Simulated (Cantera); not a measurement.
A perfectly stirred reactor is fed with C₂H₄ : O₂ : N₂ = 0.0027 : 0.0023 : 1 (molar parts), equivalence ratio 3.5, at 12800 Torr; it is held at 1098 K, and followed from long to short residence time.

Cantera simulation using GRI-Mech 3.0 (53 species, 325 reactions); the numbers are that mechanism's predictions, not measurements. GRI-Mech 3.0 was tuned for natural gas; its chemistry of ethylene as a main component is partial and can be far from experiment. The pressure lies above the range GRI-Mech 3.0 was tuned for (to about 10 atm).

Problem. What does this change do: pressure from 12800 Torr to 3830 Torr?

Solution. 
| quantity | before | after |
|---|---|---|
| x(C₂H₄) at τ = 4.20 s | 0.000647 | 0.000582 |
| x(O₂) at τ = 4.20 s | 4.11e-5 | 9.21e-5 |
| x(H₂) at τ = 4.20 s | 0.00144 | 0.00182 |
| x(CH₃) at τ = 4.20 s | 1.95e-7 | 4.03e-7 |
| x(CH₂) at τ = 4.20 s | 3.47e-11 | 1.66e-10 |
| x(C₂H₄) at τ = 68.0 ms | 0.00120 | 0.00135 |
| x(O₂) at τ = 68.0 ms | 0.000350 | 0.000703 |
| x(H₂) at τ = 68.0 ms | 0.000927 | 0.000945 |
| x(CH₃) at τ = 68.0 ms | 9.84e-7 | 2.13e-6 |
| x(CH₂) at τ = 68.0 ms | 4.94e-10 | 1.47e-9 |
